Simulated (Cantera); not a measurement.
# Reactions in the system Cl-H-Li-N

Cantera with NASA thermochemical tables; ideal gases at 1 bar, condensed phases pure. Values are per mole of reaction as written; species without (g) are pure solids or liquids, kept so even where they would boil at 1 bar.

Li + NH₄Cl ⇌ NH₃(g) + LiCl + H(g)

```tsv
T (K)	ΔH° (kJ)	ΔS° (J/K)	ΔG° (kJ)	log10 K	condensed phases
300	78.3	242.7	5.6	-0.97	Li(s), NH₄Cl(s), LiCl(s)
548	68.2	219.5	-52.1	4.96	Li(l), NH₄Cl(s), LiCl(s)
573	68.0	219.2	-57.6	5.25	Li(l), NH₄Cl(s), LiCl(s)
598	67.8	218.8	-63.0	5.51	Li(l), NH₄Cl(s), LiCl(s)
623	67.5	218.4	-68.5	5.74	Li(l), NH₄Cl(s), LiCl(s)
648	67.3	217.9	-74.0	5.96	Li(l), NH₄Cl(s), LiCl(s)
673	66.9	217.4	-79.4	6.16	Li(l), NH₄Cl(s), LiCl(s)
698	66.6	216.9	-84.8	6.35	Li(l), NH₄Cl(s), LiCl(s)
723	66.2	216.4	-90.2	6.52	Li(l), NH₄Cl(s), LiCl(s)
748	65.8	215.8	-95.6	6.68	Li(l), NH₄Cl(s), LiCl(s)
773	65.3	215.2	-101.0	6.83	Li(l), NH₄Cl(s), LiCl(s)
```
